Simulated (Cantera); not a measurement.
Source: NASA polynomial tables (part measured, part estimated), evaluated in Cantera. Values are per mole of reaction as written; species without (g) are pure solids or liquids, kept so even where they would boil at 1 bar. VO: taken at fixed stoichiometry.

V + H₂O(g) → VO + H₂(g)

```csv
T (K),ΔH° (kJ),ΔS° (J/K),ΔG° (kJ),log10 K
548,…,…,…,…
598,-184.5,-35.5,-163.3,14.26
648,-183.5,-33.9,-161.6,13.02
698,…,…,…,…
748,-181.6,-31.1,-158.3,11.05
798,-180.6,-29.9,-156.8,10.26
848,-179.7,-28.7,-155.3,9.57
```

Task: Complete the blanks.

Result: 
- 548, ΔH° (kJ): -185.4
- 548, ΔS° (J/K): -37.1
- 548, ΔG° (kJ): -165.1
- 548, log10 K: 15.74
- 698, ΔH° (kJ): -182.6
- 698, ΔS° (J/K): -32.5
- 698, ΔG° (kJ): -159.9
- 698, log10 K: 11.97
